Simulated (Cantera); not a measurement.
Cantera run:

```python
import numpy as np
import cantera as ct

gas_names = """
    C CN CO CO2 C2 CCN CNC C2N2 C2O C3 C3O2 C4 C4N2 C5 N NCO NO NO2 NO3 N2 N2O O O2 O3 Si SiC SiC2 SiN
    SiO SiO2 Si2 Si2C Si2N Si3
""".split()
cond_names = """
    C(gr) Si(cr) Si(L) SiC(b) SiO2(Lqz) SiO2(hqz) SiO2(L) Si2N2O(s) Si3N4(a)
""".split()


# ... load() reads the species with a 1 bar reference pressure and builds the phases ...
atoms = {
    'SiC': {'Si': 1, 'C': 1},
    'CO2': {'C': 1, 'O': 2},
    'N2': {'N': 2},
}
top_T = {'C(gr)': 4500, 'SiC(b)': 3050, 'Si2N2O(s)': 2100, 'Si3N4(a)': 2400}  # K; cautious upper limits of use, not melting points


# ... equilibrate(T, P, feed) seeds the gas with the atoms and calls Mixture.equilibrate('TP', solver="vcs", rtol=1e-11, max_steps=5000) ...
results = []
feed = {'SiC': 1, 'CO2': 2.6, 'N2': 21}  # mol
T = 900  # K
P = 133.322  # Pa
mix = equilibrate(T, P, feed)
results.append((T, P, feed, dict(zip(mix.species_names, mix.species_moles))))
x = sorted(zip(gas.X, gas.species_names), reverse=True)
print(f"T = {T:g} K  P = {P:g} Pa  gas = {mix.phase_moles(0):.4g} mol")
print("   x: " + "  ".join(f"{s} {v:.3e}" for v, s in x if v > 1e-06))
print("   condensed (mol): " + ("  ".join(f"{mix.phase(i).name} {mix.phase_moles(i):.4g}"
      for i in range(1, mix.n_phases) if mix.phase_moles(i) > 1e-12) or "none"))
```

Result:

```
T = 900 K  P = 133.322 Pa  gas = 24.2 mol
   x: N2 8.679e-01  CO 1.320e-01  CO2 1.297e-04
   condensed (mol): C(gr) 0.4031  SiO2(hqz) 1
```

Equilibrium computed with Cantera from the NASA thermochemical tables; the gas is ideal and each condensed phase is pure.
